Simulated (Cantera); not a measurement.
**Stirred combustor or abatement burner**

A perfectly stirred reactor is fed with 6.18 % C₂H₆, 19.7 % O₂, 74.2 % N₂, equivalence ratio 1.1, at 1.00 bar; it is adiabatic with a 525 K inlet, and is followed from long to short residence time, starting on the burning branch (τ in s: 0.14, 0.053, 0.021, 0.0079, 0.0031, 0.0012, 0.00046, 0.00018, 6.9e-05).

Model: GRI-Mech 3.0 (53 species, 325 reactions), integrated in Cantera.

| τ (s) | T (K) | x C₂H₆ | x O₂ | x O | x CH₃ | x HCO | x NO₂ |
|---|---|---|---|---|---|---|---|
| 0.14 | 2359 | 1.04e-7 | 0.00253 | 0.000426 | 1.19e-6 | 3.11e-8 | 1.47e-7 |
| 0.053 | 2345 | 2.69e-7 | 0.00318 | 0.000552 | 2.51e-6 | 6.61e-8 | 1.29e-7 |
| 0.021 | 2320 | 6.58e-7 | 0.00429 | 0.000786 | 4.64e-6 | 1.47e-7 | 1.04e-7 |
| 0.0079 | 2281 | 1.66e-6 | 0.00603 | 0.00121 | 8.49e-6 | 3.52e-7 | 7.36e-8 |
| 0.0031 | 2230 | 3.95e-6 | 0.00817 | 0.00182 | 1.56e-5 | 8.34e-7 | 4.71e-8 |
| 0.0012 | 2171 | 9.46e-6 | 0.0106 | 0.00257 | 3.10e-5 | 2.03e-6 | 2.86e-8 |
| 0.00046 | 2109 | 2.34e-5 | 0.0134 | 0.00331 | 6.76e-5 | 5.09e-6 | 1.76e-8 |
| 0.00018 | 2049 | 6.10e-5 | 0.0171 | 0.00368 | 0.000161 | 1.28e-5 | 1.16e-8 |
| 6.9e-5 | 1963 | 0.000213 | 0.0256 | 0.00295 | 0.000505 | 3.55e-5 | 7.61e-9 |
x: mole fraction; the columns are a selection and need not sum to one.
